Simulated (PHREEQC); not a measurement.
PHREEQC input (ion-association model, phreeqc.dat):

```
SOLUTION 1
  temp 5
  units mmol/kgw
  pH 7 charge
  F 7
  Na 4
  Si 1.1
  P 7.9
END
```

Output (species under 1e-12 mol/kgw left out):

```
Initial solution 1.

-----------------------------Solution composition------------------------------

	Elements           Molality       Moles

	F                 7.000e-03   7.000e-03
	Na                4.000e-03   4.000e-03
	P                 7.900e-03   7.900e-03
	Si                1.100e-03   1.100e-03

----------------------------Description of solution----------------------------

                                       pH  =   2.445      Charge balance
                                       pe  =   4.000
    Specific Conductance (µS/cm,   5°C)  = 971
                        Density (g/cm³)  =   1.00067
                               Volume (L)  =   1.00038
                        Activity of water  =   1.000
                 Ionic strength (mol/kgw)  =   8.792e-03
                       Mass of water (kg)  =   1.000e+00
                 Total alkalinity (eq/kg)  =  -1.090e-02
                       Temperature (°C)  =   5.00
                  Electrical balance (eq)  =   5.593e-14
 Percent error, 100*(Cat-|An|)/(Cat+|An|)  =   0.00
                               Iterations  =  14
                                  Total H  = 1.110364e+02
                                  Total O  = 5.553867e+01

----------------------------Distribution of species----------------------------

                                               Log       Log       Log    mole V
   Species          Molality    Activity  Molality  Activity     Gamma  cm³/mol

   H+              3.906e-03   3.592e-03    -2.408    -2.445    -0.036      0.00
   H2O             5.551e+01   9.997e-01     1.744    -0.000     0.000     18.02
F             7.000e-03
   HF              1.300e-03   1.303e-03    -2.886    -2.885     0.001     11.23
   SiF6-2          8.867e-04   6.123e-04    -3.052    -3.213    -0.161     40.61
   F-              3.758e-04   3.412e-04    -3.425    -3.467    -0.042     -1.88
   HF2-            1.523e-06   1.385e-06    -5.817    -5.858    -0.041     20.63
   NaF             7.139e-07   7.154e-07    -6.146    -6.145     0.001      6.22
Na            4.000e-03
   Na+             3.999e-03   3.643e-03    -2.398    -2.439    -0.040     -2.86
   NaF             7.139e-07   7.154e-07    -6.146    -6.145     0.001      6.22
   NaHPO4-         6.266e-10   5.717e-10    -9.203    -9.243    -0.040     34.50
P             7.900e-03
   H2PO4-          5.754e-03   5.250e-03    -2.240    -2.280    -0.040     33.67
   H3PO4           2.146e-03   2.150e-03    -2.668    -2.667     0.001     45.90
   HPO4-2          1.165e-07   8.048e-08    -6.933    -7.094    -0.161      7.20
   NaHPO4-         6.266e-10   5.717e-10    -9.203    -9.243    -0.040     34.50
Si            1.100e-03
   SiF6-2          8.867e-04   6.123e-04    -3.052    -3.213    -0.161     40.61
   H4SiO4          2.133e-04   2.137e-04    -3.671    -3.670     0.001     54.40
   H3SiO4-         4.351e-12   3.957e-12   -11.361   -11.403    -0.041     27.10

------------------------------Saturation indices-------------------------------

  Phase               SI** log IAP   log K(278 K,   1 atm)

  Chalcedony        0.13     -3.67   -3.80  SiO2
  H2(g)           -12.91    -15.95   -3.03  H2
  H2O(g)           -2.06     -0.00    2.06  H2O
  O2(g)           -64.69    -67.41   -2.71  O2
  Quartz            0.63     -3.67   -4.30  SiO2
  SiO2(a)          -0.78     -3.67   -2.89  SiO2

**For a gas, SI = log10(fugacity). Fugacity = pressure * phi / 1 atm.
  For ideal gases, phi = 1.
```

This is a speciation only: nothing precipitates in the calculation. Examples of supersaturated solids here: Quartz (slow to form), Chalcedony (slow to form). Others may be too. Complexes and solids missing from the database can't appear. At this temperature some constants are extrapolated from 25 °C, and those without enthalpy data are left unchanged. SiF6-2 is the database's only silicon fluoride. Rows of some solids may be left out of the saturation table. The pe isn't typed and stays at its default of 4, so the indices of metals, sulfur and redox gases mean little. The printed conductance leaves out ions that have no diffusion coefficient in the database. Solids whose constants lack an enthalpy keep their 25 °C log K in the table.
